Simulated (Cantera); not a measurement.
Mixture: C₂H₄ : O₂ : N₂ = 1 : 3 : 11.1 (molar parts), equivalence ratio 1.0, at 120000 Pa, adiabatic and at constant pressure. Ignition delay is the time to a rise of 400 K.

Model: GRI-Mech 3.0 (53 species, 325 reactions), integrated in Cantera. GRI-Mech 3.0 was tuned for natural gas; its chemistry of ethylene as a main component is partial and can be far from experiment.

| quantity | before | after |
|---|---|---|
| delay at 1250 K | 0.169 ms | 0.219 ms |
| delay at 1350 K | 61.9 µs | 31.8 µs |
| delay at 1450 K | 34.2 µs | 12.0 µs |
| delay at 1550 K | 22.1 µs | 6.71 µs |
| delay at 1650 K | 15.6 µs | 4.41 µs |
| delay at 1750 K | 11.5 µs | 3.15 µs |
| delay at 1850 K | 8.86 µs | 2.37 µs |
| apparent activation energy between 1650 and 1850 K | 71 kJ/mol | 78 kJ/mol |

Name the change that produced these shifts.
A. C2H4 1 to 0.36 parts
B. pressure from 120000 Pa to 110000 Pa
C. C2H4 1 to 2 parts
D. pressure from 120000 Pa to 480000 Pa

D, pressure from 120000 Pa to 480000 Pa
